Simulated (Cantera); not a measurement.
Cantera run:

```python
import numpy as np
import cantera as ct

gas_names = """
    Cs O3 H2
""".split()
cond_names = """
    CsOH(a) CsOH(b) CsOH(c) CsOH(L)
""".split()


# ... load() reads the species with a 1 bar reference pressure and builds the phases ...
species = {s.name: s for s in load("nasa_gas.yaml", gas_names) + load("nasa_condensed.yaml", cond_names)}
# Each term lists the table entries of one substance; the one whose range holds T is used.
reactions = {
    '6 CsOH = 6 Cs(g) + 2 O3(g) + 3 H2(g)':
        [(-6, ['CsOH(a)', 'CsOH(b)', 'CsOH(c)', 'CsOH(L)']), (6, ['Cs']), (2, ['O3']), (3, ['H2'])],
}


def pick(names, T):
    return next(species[n] for n in names if species[n].thermo.min_temp <= T <= species[n].thermo.max_temp)


results = []
for label, terms in reactions.items():
    print(label)
    print("     T/K   dH/kJ  dS/(J/K)   dG/kJ   log10 K")
    for T in [350, 500, 650, 800, 950, 1100, 1250, 1400, 1550]:
        used = [(nu, pick(names, T)) for nu, names in terms]
        dH = sum(nu * s.thermo.h(T) for nu, s in used) / 1e6
        dS = sum(nu * s.thermo.s(T) for nu, s in used) / 1e3
        dG = dH - T * dS / 1e3
        logK = -dG * 1e6 / (ct.gas_constant * T * np.log(10))
        results.append((label, T, dH, dS, dG, logK, [s.name for _, s in used]))
        print(f"{T:8g} {dH:8.1f} {dS:8.1f} {dG:8.1f} {logK:8.2f}")
```

It prints:

```
6 CsOH = 6 Cs(g) + 2 O3(g) + 3 H2(g)
     T/K   dH/kJ  dS/(J/K)   dG/kJ   log10 K
     350   3236.5   1311.2   2777.5  -414.52
     500   3168.5   1162.6   2587.2  -270.28
     650   3113.4   1067.4   2419.6  -194.44
     800   3087.8   1031.9   2262.3  -147.71
     950   3062.9   1003.3   2109.7  -116.00
    1100   3038.5    979.5   1961.1   -93.12
    1250   3014.2    958.8   1815.7   -75.87
    1400   2990.4    940.8   1673.3   -62.43
    1550   2967.4    925.2   1533.4   -51.67
```

Source: NASA polynomial tables (part measured, part estimated), evaluated in Cantera. Condensed species are held in their standard states even where they would react or evaporate.
